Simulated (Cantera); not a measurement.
Source: NASA polynomial tables (part measured, part estimated), evaluated in Cantera. Values are per mole of reaction as written; species without (g) are pure solids or liquids, kept so even where they would boil at 1 bar.

4 B2O3(g) + 3 N2(g) → 6 NO2(g) + 8 B, with ΔH° = 3549.0 kJ and ΔS° = -222.6 J/K at 300 K.

**Question.** How far is the shortcut ΔG° ≈ ΔH°(300 K) − T·ΔS°(300 K) from the full temperature-dependent value at 1698, 1748, 1798, 1848, 1898, 1948, 1998 K?

**Answer.** 
```json
[
 {"T (K)": "1698", "shortcut (kJ)": "3926.9", "full (kJ)": "3918.8", "difference (kJ)": "8.2", "difference in log10 K": "-0.25"},
 {"T (K)": "1748", "shortcut (kJ)": "3938.0", "full (kJ)": "3928.4", "difference (kJ)": "9.6", "difference in log10 K": "-0.29"},
 {"T (K)": "1798", "shortcut (kJ)": "3949.2", "full (kJ)": "3938.1", "difference (kJ)": "11.1", "difference in log10 K": "-0.32"},
 {"T (K)": "1848", "shortcut (kJ)": "3960.3", "full (kJ)": "3947.6", "difference (kJ)": "12.7", "difference in log10 K": "-0.36"},
 {"T (K)": "1898", "shortcut (kJ)": "3971.4", "full (kJ)": "3957.1", "difference (kJ)": "14.3", "difference in log10 K": "-0.39"},
 {"T (K)": "1948", "shortcut (kJ)": "3982.6", "full (kJ)": "3966.5", "difference (kJ)": "16.1", "difference in log10 K": "-0.43"},
 {"T (K)": "1998", "shortcut (kJ)": "3993.7", "full (kJ)": "3975.8", "difference (kJ)": "17.9", "difference in log10 K": "-0.47"}
]
```
The shortcut ignores the heat-capacity change of the reaction.
